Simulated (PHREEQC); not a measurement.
Model water analysis in mg/L, 25 °C, pH 6.99, pe 12.6: Na 0.0803; K 0.0277; Ca 0.016; Mg 0.00971; Cl 0.0529; S(6) as SO4 0.11; Alkalinity as HCO3 0.108; Cd 0.000549; Ba 0.00338; B 7.46e-06; Zn 5.72e-05; Si as SiO2 0.000951.

Valence states are taken as typed.

Model: ion-association model, phreeqc.dat, run in PHREEQC.

Each row changes one thing in this solution. No solid was allowed to form.

```
case                                              HCO3- (mol/kgw)  CO2 (mol/kgw)  CO3-2 (mol/kgw)  MgSO4 (mol/kgw)  CaSO4 (mol/kgw)  H3SiO4- (mol/kgw)  SI of Barite (BaSO4)  SI of Quartz (SiO2)
------------------------------------------------  ---------------  -------------  ---------------  ---------------  ---------------  -----------------  --------------------  -------------------
as made                                                   1.77e-6        4.06e-7         8.20e-10         1.04e-10         7.92e-11           2.29e-11                 -3.72                -3.82
temperature from 25 to 5 °C at the same typed pH          1.85e-6              ?         5.10e-10         6.02e-11         6.75e-11           1.03e-11                 -3.51                -3.50
all concentrations times 2 at the same typed pH           3.54e-6        8.11e-7          1.65e-9         4.13e-10         3.13e-10           4.57e-11                     ?                    ?
Si from 0.000951 to 0.000476 mg/L                         1.77e-6        4.06e-7         8.20e-10         1.04e-10         7.92e-11           1.14e-11                 -3.72                -4.12
pH from 6.99 to 7.29 at the same alkalinity               1.62e-6        1.86e-7          1.50e-9         1.04e-10         7.92e-11           4.55e-11                 -3.72                -3.82
pH from 6.99 to 7.49 at the same alkalinity                     ?        1.08e-7                ?         1.04e-10         7.92e-11           7.20e-11                 -3.72                -3.82
```

What belongs in the gaps?


- temperature from 25 to 5 °C at the same typed pH, CO2 (mol/kgw): 6.21e-7
- all concentrations times 2 at the same typed pH, SI of Barite (BaSO4): -3.12
- all concentrations times 2 at the same typed pH, SI of Quartz (SiO2): -3.52
- pH from 6.99 to 7.49 at the same alkalinity, HCO3- (mol/kgw): 1.48e-6
- pH from 6.99 to 7.49 at the same alkalinity, CO3-2 (mol/kgw): 2.17e-9

At this temperature some constants are extrapolated from 25 °C, and those without enthalpy data are left unchanged.
